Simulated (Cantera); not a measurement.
Input: 1 mol TiN, 0.73 mol H₂, held at 13.3 mbar.

Cantera equilibrium calculation (NASA polynomials, part measured and part estimated; ideal gas, pure solids and liquids). Candidate condensed phases: Ti, TiN; 10 gas species. TiN: taken at fixed stoichiometry. Kinetics and transport are ignored. All values below are at 1752 °C.

Base state: H₂ 0.983, H 0.0165, Ti 0.000164, N₂ 8.20e-5 (mole fractions); condensed: TiN(s).

Problem. What changes in the equilibrium state with this change: pressure from 13.3 mbar to 28.0 Pa?

Solution. 
```json
[
 {"species": "H₂", "before": "0.983", "after": "0.880"},
 {"species": "H", "before": "0.0165", "after": "0.108"},
 {"species": "Ti", "before": "0.000164", "after": "0.00781"},
 {"species": "N₂", "before": "8.20e-5", "after": "0.00390"},
 {"species": "TiN(s), mol", "before": "1.000", "after": "0.994"}
]
```
